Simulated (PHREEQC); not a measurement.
0.26 mol of Quartz (SiO2) reacts with 1 kg of water at 10 °C by the database's rate law, with 0.64 m² per mol, salt factor 1. O2 is buffered at 0.21 atm. CO2 from the air is kept out. Precipitation was switched off in this run.

The numbers come from PHREEQC with the ion-association model, phreeqc.dat.

| time (s) | dissolved Si (mol/kgw) | SI of Quartz |
|---|---|---|
| 8000 | 3.95e-12 | -7.19 |
| 12700 | 6.28e-12 | -6.99 |
| 20100 | 9.93e-12 | -6.79 |
| 31800 | 1.57e-11 | -6.59 |
| 50500 | 2.50e-11 | -6.39 |
| 80000 | 3.95e-11 | -6.19 |
| 127000 | 6.28e-11 | -5.99 |
| 318000 | 1.57e-10 | -5.59 |
| 505000 | 2.50e-10 | -5.39 |
| 800000 | 3.95e-10 | -5.19 |
| 1270000 | 6.28e-10 | -4.99 |
| 2010000 | 9.93e-10 | -4.79 |
| 3180000 | 1.57e-9 | -4.59 |
| 5050000 | 2.50e-9 | -4.39 |
| 8000000 | 3.95e-9 | -4.19 |

Species that the database lacks are ignored. Away from 25 °C the constants follow the database's enthalpies or fits; those with neither stay at their 25 °C values.
